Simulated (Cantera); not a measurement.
Input (Python, Cantera):

```python
import numpy as np
import cantera as ct

gas = ct.Solution("gri30.yaml")
gas.TPX = 1300, 500000, {'CH2O': 0.0023, 'O2': 0.022, 'N2': 1}
reactor = ct.IdealGasConstPressureReactor(gas, energy="off", clone=False)
net = ct.ReactorNet([reactor])
net.rtol, net.atol = 1e-08, 1e-18
show = ['CH2O', 'O2', 'CO2', 'C2H', 'NO2', 'H2O2']
times = np.geomspace(3e-06, 10, 10)

steps = ct.SolutionArray(gas, extra=["t"])
rows = []
print(f"{'t/s':>10s}{'T/K':>9s}{'P/Pa':>11s}" + "".join(f"{s:>11s}" for s in show))
for t in times:
    while net.time < t:
        t_next = net.step()
        steps.append(gas.state, t=t_next)
    rows.append([np.interp(t, steps.t, y) for y in (steps.T, steps.P, *steps(*show).X.T)])
    print(f"{t:10.3e}{rows[-1][0]:9.1f}{rows[-1][1]:11.4g}" + "".join(f"{x:11.3e}" for x in rows[-1][2:]))
rate = np.gradient(steps.T, steps.t)
print("integrator steps:", len(steps.t))
if steps.T.max() > steps.T[0] + 200:
    print(f"time of steepest temperature rise: {steps.t[rate.argmax()]:.4e} s")
gas.TPX = 1300, 500000, {'CH2O': 0.0023, 'O2': 0.022, 'N2': 1}
gas.equilibrate("TP")
print(f"equilibrium (TP): T = {gas.T:.1f} K  " + "  ".join(f"{s} {gas[s].X[0]:.3e}" for s in show))
```

It prints:

```
       t/s      T/K       P/Pa       CH2O         O2        CO2        C2H        NO2       H2O2
 3.000e-06   1300.0      5e+05  2.245e-03  2.148e-02  8.107e-14  1.252e-33  1.995e-22  3.026e-09
 1.592e-05   1300.0      5e+05  2.244e-03  2.148e-02  1.172e-11  4.543e-32  1.658e-19  7.998e-08
 8.446e-05   1300.0      5e+05  2.211e-03  2.145e-02  8.797e-09  1.518e-28  2.862e-16  2.001e-06
 4.481e-04   1300.0      5e+05  1.058e-04  2.055e-02  6.839e-05  2.321e-22  1.283e-11  3.780e-06
 2.378e-03   1300.0      5e+05  1.425e-13  1.986e-02  9.353e-04  1.132e-25  8.182e-10  3.882e-08
 1.262e-02   1300.0      5e+05  5.521e-15  1.939e-02  1.905e-03  4.840e-28  5.347e-09  9.988e-09
 6.694e-02   1300.0      5e+05  2.150e-18  1.924e-02  2.233e-03  8.611e-30  6.824e-09  8.125e-10
 3.552e-01   1300.0      5e+05  8.461e-19  1.923e-02  2.245e-03  3.147e-31  1.273e-09  7.935e-11
 1.885e+00   1300.0      5e+05  1.656e-24  1.923e-02  2.245e-03  1.235e-31  8.346e-10  3.819e-11
 1.000e+01   1300.0      5e+05  1.656e-24  1.923e-02  2.245e-03  1.086e-31  8.408e-10  3.818e-11
integrator steps: 1851
equilibrium (TP): T = 1300.0 K  CH2O 1.659e-24  O2 1.916e-02  CO2 2.245e-03  C2H 6.513e-55  NO2 9.772e-07  H2O2 3.811e-11
```

Cantera simulation using GRI-Mech 3.0 (53 species, 325 reactions); the numbers are that mechanism's predictions, not measurements.
